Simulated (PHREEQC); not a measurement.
PHREEQC input (ion-association model, phreeqc.dat):

```
SOLUTION 1
  temp 40
  units mol/kgw
  pH 7 charge
  Cl 0.04
  S(6) 0.39
  Mn(2) 0.21
  Mg 0.18
END
```

Output:

```
Initial solution 1.

-----------------------------Solution composition------------------------------

	Elements           Molality       Moles

	Cl                4.000e-02   4.000e-02
	Mg                1.800e-01   1.800e-01
	Mn(2)             2.100e-01   2.100e-01
	S(6)              3.900e-01   3.900e-01

----------------------------Description of solution----------------------------

                                       pH  =   2.161      Charge balance
                                       pe  =   4.000
    Specific Conductance (µS/cm,  40°C)  = 31005
                        Density (g/cm³)  =   1.04225
                               Volume (L)  =   1.01207
                        Activity of water  =   0.990
                 Ionic strength (mol/kgw)  =   6.233e-01
                       Mass of water (kg)  =   1.000e+00
                 Total alkalinity (eq/kg)  =  -4.000e-02
                       Temperature (°C)  =  40.00
                  Electrical balance (eq)  =   1.629e-12
 Percent error, 100*(Cat-|An|)/(Cat+|An|)  =   0.00
                               Iterations  =  13
                                  Total H  = 1.110524e+02
                                  Total O  = 5.706622e+01

----------------------------Distribution of species----------------------------

                                               Log       Log       Log    mole V
   Species          Molality    Activity  Molality  Activity     Gamma  cm³/mol

   H+              9.182e-03   6.910e-03    -2.037    -2.161    -0.123      0.00
   OH-             6.899e-12   4.194e-12   -11.161   -11.377    -0.216     -2.29
   H2O             5.551e+01   9.898e-01     1.744    -0.004     0.000     18.16
Cl            4.000e-02
   Cl-             3.678e-02   2.311e-02    -1.434    -1.636    -0.202     19.05
   MnCl+           3.184e-03   2.107e-03    -2.497    -2.676    -0.179     -0.05
   MnCl2           1.841e-05   2.125e-05    -4.735    -4.673     0.062     70.76
   MnCl3-          2.045e-07   1.353e-07    -6.689    -6.869    -0.179     45.41
H(0)          5.081e-16
   H2              2.540e-16   2.932e-16   -15.595   -15.533     0.062     28.59
Mg            1.800e-01
   MgSO4           1.191e-01   1.374e-01    -0.924    -0.862     0.062      6.30
   Mg+2            6.093e-02   1.699e-02    -1.215    -1.770    -0.554    -20.85
   MgOH+           4.569e-11   3.210e-11   -10.340   -10.494    -0.153     (0)
Mn(2)         2.100e-01
   MnSO4           1.081e-01   1.248e-01    -0.966    -0.904     0.062     17.09
   Mn+2            9.870e-02   2.237e-02    -1.006    -1.650    -0.645    -16.32
   MnCl+           3.184e-03   2.107e-03    -2.497    -2.676    -0.179     -0.05
   MnCl2           1.841e-05   2.125e-05    -4.735    -4.673     0.062     70.76
   MnCl3-          2.045e-07   1.353e-07    -6.689    -6.869    -0.179     45.41
   MnOH+           3.988e-10   2.639e-10    -9.399    -9.579    -0.179     (0)
   Mn(OH)3-        1.575e-30   1.042e-30   -29.803   -29.982    -0.179     (0)
O(0)          0.000e+00
   O2              0.000e+00   0.000e+00   -56.777   -56.714     0.062     31.40
S(6)          3.900e-01
   SO4-2           1.320e-01   2.388e-02    -0.879    -1.622    -0.743     19.07
   MgSO4           1.191e-01   1.374e-01    -0.924    -0.862     0.062      6.30
   MnSO4           1.081e-01   1.248e-01    -0.966    -0.904     0.062     17.09
   HSO4-           3.082e-02   2.268e-02    -1.511    -1.644    -0.133     41.75

------------------------------Saturation indices-------------------------------

  Phase               SI** log IAP   log K(313 K,   1 atm)

  H2(g)           -12.41    -15.53   -3.13  H2
  H2O(g)           -1.14     -0.00    1.14  H2O
  Hausmannite     -37.18     20.32   57.50  Mn3O4
  Manganite       -16.52      8.82   25.34  MnOOH
  O2(g)           -53.73    -56.71   -2.98  O2
  Pyrochroite     -12.54      2.66   15.20  Mn(OH)2
  Pyrolusite      -24.12     14.98   39.09  MnO2:H2O

**For a gas, SI = log10(fugacity). Fugacity = pressure * phi / 1 atm.
  For ideal gases, phi = 1.
```

No solid was allowed to form. Constants without temperature data keep their 25 °C values here. Rows of some solids may be left out of the saturation table. The pe isn't typed and stays at its default of 4, so the indices of metals, sulfur and redox gases mean little. Solids whose constants lack an enthalpy keep their 25 °C log K in the table.
